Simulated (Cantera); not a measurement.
A freely propagating, adiabatic, planar premixed flame of 6.18 % C₂H₆, 19.7 % O₂, 74.2 % N₂, equivalence ratio 1.1, unburnt at 400 K and 4.93 atm; mixture-averaged transport, grid criteria slope 0.08 and curve 0.16, no radiation.

Model: GRI-Mech 3.0 (53 species, 325 reactions), integrated in Cantera. Burning velocities carry a grid error of a few per cent, more on coarse grids.

x: mole fraction of selected species; z is measured from the peak of heat release.

```json
[
 {"z (mm)": "-0.279", "T (K)": "400", "u (m/s)": "0.458", "x C₂H₆": "0.0617", "x O₂": "0.196", "x HCN": "<1e-8", "x H₂O₂": "2.48e-7", "x CO₂": "1.10e-6", "x H₂O": "8.54e-5"},
 {"z (mm)": "-0.186", "T (K)": "403", "u (m/s)": "0.463", "x C₂H₆": "0.0616", "x O₂": "0.196", "x HCN": "<1e-8", "x H₂O₂": "1.86e-6", "x CO₂": "1.05e-5", "x H₂O": "0.000565"},
 {"z (mm)": "-0.139", "T (K)": "415", "u (m/s)": "0.477", "x C₂H₆": "0.0613", "x O₂": "0.194", "x HCN": "?", "x H₂O₂": "8.42e-6", "x CO₂": "6.36e-5", "x H₂O": "0.00223"},
 {"z (mm)": "-0.0929", "T (K)": "496", "u (m/s)": "0.575", "x C₂H₆": "0.0594", "x O₂": "0.187", "x HCN": "?", "x H₂O₂": "5.47e-5", "x CO₂": "0.000682", "x H₂O": "0.0123"},
 {"z (mm)": "-0.0464", "T (K)": "952", "u (m/s)": "1.13", "x C₂H₆": "0.0418", "x O₂": "0.143", "x HCN": "?", "x H₂O₂": "0.000238", "x CO₂": "0.00746", "x H₂O": "0.0582"},
 {"z (mm)": "-0.0232", "T (K)": "1400", "u (m/s)": "1.70", "x C₂H₆": "0.0177", "x O₂": "0.0966", "x HCN": "?", "x H₂O₂": "0.000122", "x CO₂": "0.0180", "x H₂O": "0.0982"},
 {"z (mm)": "0", "T (K)": "1823", "u (m/s)": "2.25", "x C₂H₆": "0.000984", "x O₂": "0.0479", "x HCN": "7.65e-6", "x H₂O₂": "3.31e-6", "x CO₂": "0.0349", "x H₂O": "0.134"},
 {"z (mm)": "0.0232", "T (K)": "2015", "u (m/s)": "2.48", "x C₂H₆": "1.78e-6", "x O₂": "0.0213", "x HCN": "7.48e-6", "x H₂O₂": "8.19e-7", "x CO₂": "0.0528", "x H₂O": "0.150"},
 {"z (mm)": "0.0464", "T (K)": "2084", "u (m/s)": "2.55", "x C₂H₆": "<1e-8", "x O₂": "0.0121", "x HCN": "?", "x H₂O₂": "5.74e-7", "x CO₂": "0.0651", "x H₂O": "0.154"},
 {"z (mm)": "0.0929", "T (K)": "2157", "u (m/s)": "2.63", "x C₂H₆": "<1e-8", "x O₂": "0.00708", "x HCN": "?", "x H₂O₂": "4.11e-7", "x CO₂": "0.0754", "x H₂O": "0.156"},
 {"z (mm)": "0.186", "T (K)": "2226", "u (m/s)": "2.70", "x C₂H₆": "<1e-8", "x O₂": "0.00420", "x HCN": "?", "x H₂O₂": "2.70e-7", "x CO₂": "0.0804", "x H₂O": "0.159"},
 {"z (mm)": "0.371", "T (K)": "2279", "u (m/s)": "2.76", "x C₂H₆": "<1e-8", "x O₂": "0.00219", "x HCN": "<1e-8", "x H₂O₂": "1.59e-7", "x CO₂": "0.0832", "x H₂O": "0.163"},
 {"z (mm)": "0.743", "T (K)": "2310", "u (m/s)": "2.79", "x C₂H₆": "<1e-8", "x O₂": "0.00102", "x HCN": "<1e-8", "x H₂O₂": "8.50e-8", "x CO₂": "0.0850", "x H₂O": "0.165"}
]
```

What belongs in the gaps?


- -0.139, x HCN: 1.66e-8
- -0.0929, x HCN: 1.75e-7
- -0.0464, x HCN: 1.77e-6
- -0.0232, x HCN: 4.07e-6
- 0.0464, x HCN: 3.49e-6
- 0.0929, x HCN: 5.88e-7
- 0.186, x HCN: 3.56e-8
